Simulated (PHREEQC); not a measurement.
Part of a PHREEQC output (ion-association model, wateq4f.dat) (species under 1e-09 mol/kgw left out):

```
Initial solution 1.

-----------------------------Solution composition------------------------------

	Elements           Molality       Moles

	Al                1.200e-02   1.200e-02
	C(4)              1.500e-02   1.500e-02
	Cl                3.600e-02   3.600e-02
	Na                3.000e-02   3.000e-02
	Si                1.300e-03   1.300e-03

----------------------------Description of solution----------------------------

                                       pH  =   5.939      Charge balance
                                       pe  =   4.000
                        Activity of water  =   0.998
                 Ionic strength (mol/kgw)  =   4.544e-02
                       Mass of water (kg)  =   1.000e+00
                 Total alkalinity (eq/kg)  =   3.000e-02
                       Total CO2 (mol/kg)  =   1.500e-02
                       Temperature (°C)  =  25.00
                  Electrical balance (eq)  =   1.590e-15
 Percent error, 100*(Cat-|An|)/(Cat+|An|)  =   0.00
                               Iterations  =   7
                                  Total H  = 1.110476e+02
                                  Total O  = 5.557142e+01

----------------------------Distribution of species----------------------------

                                               Log       Log       Log    mole V
   Species          Molality    Activity  Molality  Activity     Gamma  cm³/mol

   H+              1.342e-06   1.151e-06    -5.872    -5.939    -0.067      0.00
   OH-             1.062e-08   8.686e-09    -7.974    -8.061    -0.087     (0)
   H2O             5.551e+01   9.984e-01     1.744    -0.001     0.000     18.07
Al            1.200e-02
   Al(OH)2+        7.377e-03   6.152e-03    -2.132    -2.211    -0.079     (0)
   AlOH+2          1.871e-03   9.046e-04    -2.728    -3.044    -0.316     (0)
   Al(OH)4-        1.556e-03   1.286e-03    -2.808    -2.891    -0.083     (0)
   Al(OH)3         7.783e-04   7.865e-04    -3.109    -3.104     0.005     (0)
   Al+3            4.180e-04   1.049e-04    -3.379    -3.979    -0.600     (0)
C(4)          1.500e-02
   CO2             1.018e-02   1.029e-02    -1.992    -1.988     0.005     (0)
   HCO3-           4.762e-03   3.971e-03    -2.322    -2.401    -0.079     (0)
   NaHCO3          5.485e-05   5.543e-05    -4.261    -4.256     0.005     (0)
   CO3-2           3.347e-07   1.619e-07    -6.475    -6.791    -0.316     (0)
   NaCO3-          8.970e-08   7.480e-08    -7.047    -7.126    -0.079     (0)
Cl            3.600e-02
   Cl-             3.600e-02   2.949e-02    -1.444    -1.530    -0.087     (0)
Na            3.000e-02
   Na+             2.995e-02   2.482e-02    -1.524    -1.605    -0.082     (0)
   NaHCO3          5.485e-05   5.543e-05    -4.261    -4.256     0.005     (0)
   NaCO3-          8.970e-08   7.480e-08    -7.047    -7.126    -0.079     (0)
Si            1.300e-03
   H4SiO4          1.300e-03   1.313e-03    -2.886    -2.882     0.005     (0)
   H3SiO4-         2.047e-07   1.683e-07    -6.689    -6.774    -0.085     (0)

------------------------------Saturation indices-------------------------------

  Phase               SI** log IAP   log K(298 K,   1 atm)

  Al(OH)3(a)        3.04     13.84   10.80  Al(OH)3
  Analcime          2.45    -10.26  -12.70  NaAlSi2O6:H2O
  Boehmite          5.25     13.84    8.58  AlOOH
  Chalcedony        0.67     -2.88   -3.55  SiO2
  CO2(g)           -0.52     -1.99   -1.47  CO2
  Cristobalite      0.71     -2.88   -3.59  SiO2
  Diaspore          6.96     13.84    6.88  AlOOH
  Gibbsite          5.73     13.84    8.11  Al(OH)3
  H2(g)           -19.88    -23.03   -3.15  H2
  H2O(g)           -1.51     -0.00    1.51  H2O
  Halite           -4.72     -3.14    1.58  NaCl
  Halloysite        9.41     21.91   12.50  Al2Si2O5(OH)4
  Kaolinite        14.48     21.91    7.43  Al2Si2O5(OH)4
  Nahcolite        -3.46     -4.01   -0.55  NaHCO3
  Natron           -8.70    -10.01   -1.31  Na2CO3:10H2O
  O2(g)           -43.43    -46.33   -2.89  O2
  Pyrophyllite     19.14    -29.18  -48.31  Al2Si4O10(OH)2
  Quartz            1.10     -2.88   -3.98  SiO2
  Silicagel         0.14     -2.88   -3.02  SiO2
  SiO2(a)          -0.17     -2.88   -2.71  SiO2
  Thermonatrite   -10.13    -10.00    0.12  Na2CO3:H2O
  Trona           -13.21    -14.01   -0.80  NaHCO3:Na2CO3:2H2O

**For a gas, SI = log10(fugacity). Fugacity = pressure * phi / 1 atm.
  For ideal gases, phi = 1.
```

Q: What share of the C does its main species hold, and what mean charge does dissolved C carry?

A: CO2 holds 68 % of the C; over all its species the charge per C is -0.32.

This is a speciation only: nothing precipitates in the calculation. Saturation is exceeded, for instance for Al(OH)3(a), Boehmite (slow to form); the values hold only as long as no solid forms. Species that the database lacks are ignored. Rows of some solids may be left out of the saturation table. The pe isn't typed and stays at its default of 4, so the indices of metals, sulfur and redox gases mean little.
